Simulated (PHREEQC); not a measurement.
Predominance of As at 40 °C: total As 0.001 mol/kgw, in an inert sodium salt; pH is set by adding NaOH or an inert acid, and the ionic strength runs from 0.0040 to 0.45 mol/kgw over the map. No CO2 enters from the air. The second axis is pe, inside the stability field of water, with full redox equilibrium. The run lets Arsenolite, As_native precipitate or redissolve, and no other solid.  Each point names the form that holds most of the As.

All values are PHREEQC results (ion-association model, wateq4f.dat), not measurements.

Task: Which form predominates at each of these points? (1) pH 1, pe 17 (Eh 1.06 V); (2) pH 5, pe 6.5 (Eh 0.40 V); (3) pH 2, pe 5 (Eh 0.31 V); (4) pH 5, pe 11 (Eh 0.68 V); (5) pH 3, pe 3.5 (Eh 0.22 V).

Result: (1) H3AsO4 (aq); (2) H2AsO4-; (3) H3AsO3 (aq); (4) H2AsO4-; (5) H3AsO3 (aq).

Phases and species missing from the database can't appear, and slow reactions may keep a real system off this map. At this temperature some constants are extrapolated from 25 °C, and those without enthalpy data are left unchanged.
